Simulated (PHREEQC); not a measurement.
## Brackish or sea water (model solution)

Model water analysis in mg/L, 25 °C, pH 7.34, pe 9.5:

| constituent | mg/L |
|---|---|
| Na | 6480 |
| K | 7.35 |
| Ca | 270 |
| Mg | 313 |
| Cl | 8130 |
| S(6) as SO4 | 4650 |
| Alkalinity as HCO3 | 25.3 |
| Sr | 77.3 |
| Si as SiO2 | 36.5 |
| Br | 23.4 |

Valence states are taken as typed.

All values are PHREEQC results (ion-association model, phreeqc.dat), not measurements.

No solid was allowed to form.

Task: Predict the ionic strength, density.

Result: ionic strength 0.355 mol/kgw; density 1.013 g/cm³.

Task: In which forms is Na present?

Result: Na+ 96 %, NaSO4- 3.7 % of the Na.

The solution is supersaturated, for example in Celestite, Quartz (slow to form), so a real one may precipitate; this is no full list.
